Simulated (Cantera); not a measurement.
A perfectly stirred reactor is fed with C2H4 : O2 : N2 = 0.0097 : 0.016 : 1 (molar parts), equivalence ratio 1.8, at 101000 Pa; it is held at 1225 K, and followed from long to short residence time.

Cantera simulation using GRI-Mech 3.0 (53 species, 325 reactions); the numbers are that mechanism's predictions, not measurements. GRI-Mech 3.0 was tuned for natural gas; its chemistry of ethylene as a main component is partial and can be far from experiment.

x: mole fraction; the columns are a selection and need not sum to one.

| τ (s) | x C2H4 | x O2 | x C2H2 | x NO | x CH2O | x O |
|---|---|---|---|---|---|---|
| 17 | 0.000161 | 0.000190 | 0.000945 | 1.31e-9 | ? | 3.03e-9 |
| 4.8 | 0.000231 | 0.000332 | 0.000877 | 2.90e-9 | ? | 1.03e-8 |
| 1.3 | 0.000355 | 0.000595 | 0.000778 | 6.51e-9 | ? | 3.60e-8 |
| 0.37 | 0.000558 | 0.00106 | 0.000659 | 1.25e-8 | ? | 1.15e-7 |
| 0.10 | 0.000916 | 0.00198 | 0.000544 | 1.89e-8 | ? | 3.39e-7 |
| 0.028 | 0.00152 | 0.00349 | 0.000481 | 2.08e-8 | ? | 8.03e-7 |
| 0.0078 | 0.00249 | 0.00561 | 0.000457 | 1.88e-8 | ? | 1.61e-6 |
| 0.0022 | 0.00382 | 0.00805 | 0.000422 | 1.59e-8 | ? | 2.97e-6 |
| 0.00060 | 0.00548 | 0.0107 | 0.000337 | 1.16e-8 | ? | 5.26e-6 |

### Question
What belongs in the gaps?

### Answer

- 17, x CH2O: 8.97e-7
- 4.8, x CH2O: 1.70e-6
- 1.3, x CH2O: 3.42e-6
- 0.37, x CH2O: 7.11e-6
- 0.10, x CH2O: 1.62e-5
- 0.028, x CH2O: 3.65e-5
- 0.0078, x CH2O: 7.61e-5
- 0.0022, x CH2O: 0.000134
- 0.00060, x CH2O: 0.000195
